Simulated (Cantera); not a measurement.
Standard-state values (1 bar) from the NASA 1993 polynomials, evaluated with Cantera. Values are per mole of reaction as written; species without (g) are pure solids or liquids, kept so even where they would boil at 1 bar. ZrN: taken at fixed stoichiometry.

### Question
Between 300 and 2050 K, where is each reaction favourable under standard conditions?
- 3 ZrN + 2 O3(g) = 3 N(g) + 3 ZrO2(g)
- 3 OH(g) + ZrN = NH3(g) + O3(g) + Zr

### Answer
- 3 ZrN + 2 O3(g) = 3 N(g) + 3 ZrO2(g): ΔG° is 1166 kJ at 300 K and 18 kJ at 2050 K; it stays positive (K < 1). ΔH° is 1295 kJ and ΔS° 622 J/K at 2050 K.
- 3 OH(g) + ZrN = NH3(g) + O3(g) + Zr: ΔG° is 379 kJ at 300 K and 617 kJ at 2050 K; it stays positive (K < 1). ΔH° is 339 kJ and ΔS° -136 J/K at 2050 K.
